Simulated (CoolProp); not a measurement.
The fluid at 315.08 K and 16.4 MPa flows at 1.5 m/s in a round tube of 1 mm bore and 15 µm roughness, fully developed (64/Re and Nu = 3.66 if laminar; Colebrook and Gnielinski if turbulent). The same conditions are run with several fluids, on thermodynamics alone (safety and materials aside).

Values from CoolProp's reference Helmholtz-energy equation of state of each fluid (R143a: Lemmon and Jacobsen 2000; R1234yf: Lemmon 2022; n-nonane: Lemmon 2006).

```json
[
 {"fluid": "R143a", "Reynolds number": "11800", "Darcy friction factor": "0.0473", "pressure drop (Pa/m)": "52200", "heat-transfer coefficient (W/(m² K))": "6710", "mass flow (kg/h)": "4.16"},
 {"fluid": "R1234yf", "Reynolds number": "9850", "Darcy friction factor": "0.0480", "pressure drop (Pa/m)": "61000", "heat-transfer coefficient (W/(m² K))": "5540", "mass flow (kg/h)": "4.79"},
 {"fluid": "n-nonane", "Reynolds number": "1700", "Darcy friction factor": "0.0377", "pressure drop (Pa/m)": "30300", "heat-transfer coefficient (W/(m² K))": "472", "mass flow (kg/h)": "3.03"}
]
```

Transport values come from each fluid's own correlations; those of R143a, R1234yf are estimates that may be off by 10 % or more.
